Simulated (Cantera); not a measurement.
A closed system holds: 1 mol C₂H₅OH, a varied amount of H₂O, 4.5 mol N₂, equilibrated at 750 Torr.

Equilibrium computed with Cantera from the NASA thermochemical tables; the gas is ideal and each condensed phase is pure. Candidate condensed phases: C, C₆H₆, C₇H₈, C₈H₁₈, H₂O; 136 gas species. Kinetics and transport are ignored.

Stable condensed phases, one row left out:

```
T in °C \ n(H₂O) in mol
         0.21 0.24 0.28 0.32 0.38 0.44 0.51  0.6  0.7 0.82 0.95  1.1  1.3
   2450     A    A    A    A    B    B    B    B    B    B    B    B    B
   2300     A    A    A    A    A    A    A    B    B    B    B    B    B
   2150     A    A    A    A    A    A    A    A    B    B    B    B    B
   1850     A    A    A    A    A    A    A    A    A    A    B    B    B
   1700     A    A    A    A    A    A    A    A    A    A    B    B    B
   1550     A    A    A    A    A    A    A    A    A    A    A    B    B
   1400     A    A    A    A    A    A    A    A    A    A    A    B    B
   1250     A    A    A    A    A    A    A    A    A    A    A    B    B
```

A: C; B: gas only.

**Question.** Give the row for 2000 °C.

**Answer.** 0.21: C; 0.24: C; 0.28: C; 0.32: C; 0.38: C; 0.44: C; 0.51: C; 0.6: C; 0.7: C; 0.82: gas only; 0.95: gas only; 1.1: gas only; 1.3: gas only.
